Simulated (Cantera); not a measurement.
**Adiabatic ignition**

An adiabatic, constant-pressure homogeneous reactor starts with CH4 : CO : O2 : N2 : H2O = 1 : 0.63 : 4.37 : 44 : 2.7 (molar parts), at 1498 K and 310000 Pa.

Cantera simulation using GRI-Mech 3.0 (53 species, 325 reactions); the numbers are that mechanism's predictions, not measurements.

```tsv
t (s)	T (K)	x CH4	x CO	x O2	x HO2	x CH2CO	x H2O2	x C2H4
1.00e-6	1498	0.0190	0.0120	0.0829	2.26e-8	<1e-12	7.76e-11	<1e-12
5.99e-6	1498	0.0190	0.0120	0.0829	1.27e-7	1.23e-12	1.42e-9	2.85e-12
3.59e-5	1498	0.0190	0.0120	0.0829	4.98e-7	6.32e-11	7.72e-9	1.48e-9
0.000215	1498	0.0189	0.0119	0.0829	1.36e-6	7.54e-9	2.24e-8	1.25e-6
0.00129	1988	<1e-12	0.000315	0.0390	1.37e-6	<1e-12	7.89e-8	<1e-12
0.00774	1992	<1e-12	0.000111	0.0390	9.72e-7	<1e-12	5.60e-8	<1e-12
0.0464	1992	<1e-12	0.000111	0.0390	9.71e-7	<1e-12	5.60e-8	<1e-12
0.278	1991	<1e-12	0.000110	0.0388	9.65e-7	<1e-12	5.57e-8	<1e-12
1.67	1988	<1e-12	0.000108	0.0381	9.39e-7	<1e-12	5.46e-8	<1e-12
10.0	1984	<1e-12	0.000106	0.0374	9.15e-7	<1e-12	5.36e-8	<1e-12
```
x: mole fraction; the columns are a selection and need not sum to one.

```json
{
 "time_of_steepest_temperature_rise": "0.885 ms",
 "temperature at 10.0 s": "1984 K",
 "equilibrium_temperature": "1984 K",
 "x(CH4) at 10.0 s": "<1e-12 (gas-phase equilibrium <1e-12)",
 "x(CO) at 10.0 s": "0.000106 (gas-phase equilibrium 0.000106)",
 "x(O2) at 10.0 s": "0.0374 (gas-phase equilibrium 0.0374)"
}
```
